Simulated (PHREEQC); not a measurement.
Part of a PHREEQC output (ion-association model, phreeqc.dat) (species under 1e-09 mol/kgw left out):

```
Initial solution 1.

-----------------------------Solution composition------------------------------

	Elements           Molality       Moles

	F                 2.510e-01   2.510e-01
	S(6)              7.300e-03   7.300e-03
	Si                2.600e-05   2.600e-05
	Tma               9.900e-04   9.900e-04

----------------------------Description of solution----------------------------

                                       pH  =   1.660      Charge balance
                                       pe  =   4.000
    Specific Conductance (µS/cm,  25°C)  = 8814
                        Density (g/cm³)  =   0.99963
                               Volume (L)  =   1.00618
                        Activity of water  =   0.995
                 Ionic strength (mol/kgw)  =   2.915e-02
                       Mass of water (kg)  =   1.000e+00
                 Total alkalinity (eq/kg)  =  -2.646e-01
                       Temperature (°C)  =  25.00
                  Electrical balance (eq)  =  -3.152e-14
 Percent error, 100*(Cat-|An|)/(Cat+|An|)  =  -0.00
                               Iterations  =  20
                                  Total H  = 1.112769e+02
                                  Total O  = 5.553542e+01

----------------------------Distribution of species----------------------------

                                               Log       Log       Log    mole V
   Species          Molality    Activity  Molality  Activity     Gamma  cm³/mol

   H+              2.500e-02   2.189e-02    -1.602    -1.660    -0.058      0.00
   H2O             5.551e+01   9.953e-01     1.744    -0.002     0.000     18.07
F             2.510e-01
   HF              2.281e-01   2.296e-01    -0.642    -0.639     0.003     12.50
   F-              8.272e-03   6.996e-03    -2.082    -2.155    -0.073     -1.18
   HF2-            7.240e-03   6.164e-03    -2.140    -2.210    -0.070     22.19
   SiF6-2          2.600e-05   1.390e-05    -4.585    -4.857    -0.272     43.10
S(6)          7.300e-03
   HSO4-           4.170e-03   3.550e-03    -2.380    -2.450    -0.070     40.41
   SO4-2           3.130e-03   1.668e-03    -2.504    -2.778    -0.273     15.04
Si            2.600e-05
   SiF6-2          2.600e-05   1.390e-05    -4.585    -4.857    -0.272     43.10
Tma           9.900e-04
   Tma+            9.900e-04   8.405e-04    -3.004    -3.075    -0.071     (0)

------------------------------Saturation indices-------------------------------

  Phase               SI** log IAP   log K(298 K,   1 atm)

  Chalcedony      -11.92    -15.47   -3.55  SiO2
  H2(g)           -11.37    -14.47   -3.10  H2
  H2O(g)           -1.50     -0.00    1.50  H2O
  O2(g)           -60.55    -63.44   -2.89  O2
  Quartz          -11.49    -15.47   -3.98  SiO2
  SiO2(a)         -12.76    -15.47   -2.71  SiO2

**For a gas, SI = log10(fugacity). Fugacity = pressure * phi / 1 atm.
  For ideal gases, phi = 1.
```

### Question
What share of the S does its main species hold, and what mean charge does dissolved S carry?

### Answer
HSO4- holds 57 % of the S; over all its species the charge per S is -1.43.

Precipitation was switched off in this run. (CH3)4N+ isn't in the database: it is added as a free cation with an ion size of 4 Å. SiF6-2 is the database's only silicon fluoride. Rows of some solids may be left out of the saturation table. The pe isn't typed and stays at its default of 4, so the indices of metals, sulfur and redox gases mean little. The printed conductance leaves out ions that have no diffusion coefficient in the database.
